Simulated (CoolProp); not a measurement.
A simple Rankine cycle with 1-butene: condensing at 332.15 K, boiler at 2.33 MPa, turbine inlet 524 K, turbine efficiency 0.75, pump efficiency 0.7, no recuperator. Each further row changes one setting.

Values from CoolProp's reference Helmholtz-energy equation of state, Lemmon 2005. It is a short technical equation, of lower accuracy than the large ones.

| case | thermal efficiency (%) | net work (kJ/kg) | heat in (kJ/kg) | turbine exit temperature (K) | volume ratio over the turbine |
|---|---|---|---|---|---|
| as stated | 7.9 | 55.3 | 702 | 490.7 | 3.13 |
| condensing temperature 324.15 K | 9.0 | 65.2 | 722 | 485.5 | 3.80 |
| boiler pressure 1.63 MPa | 5.6 | 39.8 | 713 | 501.9 | 2.17 |
| turbine efficiency 0.65 | 6.7 | 47.4 | 702 | 494.1 | 3.15 |
